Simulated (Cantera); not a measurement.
Standard-state values (1 bar) from the NASA 1993 polynomials, evaluated with Cantera. Values are per mole of reaction as written; species without (g) are pure solids or liquids, kept so even where they would boil at 1 bar. NbO: taken at fixed stoichiometry.

3 NbO₂(g) + N₂O(g) = 3 NbO + 2 NO₂(g), with ΔH° = -672.1 kJ and ΔS° = -420.1 J/K at 300 K.

Problem. How far is the shortcut ΔG° ≈ ΔH°(300 K) − T·ΔS°(300 K) from the full temperature-dependent value at 1400, 1500, 1600, 1700, 1800, 1900, 2000, 2100, 2200 K?

Solution. 
```csv
T (K),shortcut (kJ),full (kJ),difference (kJ),difference in log10 K
1400,-83.9,-115.8,31.8,-1.19
1500,-41.9,-79.0,37.0,-1.29
1600,0.1,-42.5,42.6,-1.39
1700,42.1,-6.4,48.5,-1.49
1800,84.1,29.4,54.7,-1.59
1900,126.1,64.8,61.3,-1.68
2000,168.1,100.0,68.1,-1.78
2100,210.1,134.8,75.3,-1.87
2200,252.2,169.3,82.9,-1.97
```
The shortcut ignores the heat-capacity change of the reaction.
